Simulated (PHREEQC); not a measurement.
## Sulfide liquor: an equilibrium model

Dissolve 88 mmol/kgw NH4HS, 190 mmol/kgw NaCl and 0.039 mmol/kgw NaAsO2 at 10 °C. Closed to the air; pH follows from the charge balance.

Computed with PHREEQC (ion-association model, wateq4f.dat).

### Question
Give the saturation index SI = log(IAP/K) of As2S3(am) (As2S3), Halite (NaCl), Orpiment (As2S3), before anything precipitates. Which could form?

### Answer
As2S3(am) -5.19; Halite -3.28; Orpiment -3.61. All of them are undersaturated. (pH 8.42.)

Constants without temperature data keep their 25 °C values here.

A positive SI says that a solid can form, not how fast.
